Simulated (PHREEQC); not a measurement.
PHREEQC input (ion-association model, wateq4f.dat):

```
SOLUTION 1
  temp 25
  units mmol/kgw
  pH 7 charge
  N(5) 33
  Cl 2.6
  K 2.6
END
```

Output:

```
Initial solution 1.

-----------------------------Solution composition------------------------------

	Elements           Molality       Moles

	Cl                2.600e-03   2.600e-03
	K                 2.600e-03   2.600e-03
	N(5)              3.300e-02   3.300e-02

----------------------------Description of solution----------------------------

                                       pH  =   1.543      Charge balance
                                       pe  =   4.000
                        Activity of water  =   0.999
                 Ionic strength (mol/kgw)  =   3.560e-02
                       Mass of water (kg)  =   1.000e+00
                 Total alkalinity (eq/kg)  =  -3.300e-02
                       Temperature (°C)  =  25.00
                  Electrical balance (eq)  =   1.181e-11
 Percent error, 100*(Cat-|An|)/(Cat+|An|)  =   0.00
                               Iterations  =   8
                                  Total H  = 1.110454e+02
                                  Total O  = 5.560522e+01

----------------------------Distribution of species----------------------------

                                               Log       Log       Log    mole V
   Species          Molality    Activity  Molality  Activity     Gamma  cm³/mol

   H+              3.300e-02   2.862e-02    -1.481    -1.543    -0.062      0.00
   OH-             4.191e-13   3.493e-13   -12.378   -12.457    -0.079     (0)
   H2O             5.551e+01   9.988e-01     1.744    -0.001     0.000     18.07
Cl            2.600e-03
   Cl-             2.600e-03   2.170e-03    -2.585    -2.664    -0.079     (0)
H(0)          1.151e-14
   H2              5.753e-15   5.801e-15   -14.240   -14.237     0.004     (0)
K             2.600e-03
   K+              2.600e-03   2.170e-03    -2.585    -2.664    -0.079     (0)
N(5)          3.300e-02
   NO3-            3.300e-02   2.738e-02    -1.481    -1.563    -0.081     (0)
O(0)          0.000e+00
   O2              0.000e+00   0.000e+00   -63.912   -63.908     0.004     (0)

------------------------------Saturation indices-------------------------------

  Phase               SI** log IAP   log K(298 K,   1 atm)

  H2(g)           -11.09    -14.24   -3.15  H2
  H2O(g)           -1.51     -0.00    1.51  H2O
  O2(g)           -61.02    -63.91   -2.89  O2

**For a gas, SI = log10(fugacity). Fugacity = pressure * phi / 1 atm.
  For ideal gases, phi = 1.
```

Precipitation was switched off in this run. Species that the database lacks are ignored. Rows of some solids may be left out of the saturation table. The pe isn't typed and stays at its default of 4, so the indices of metals, sulfur and redox gases mean little.
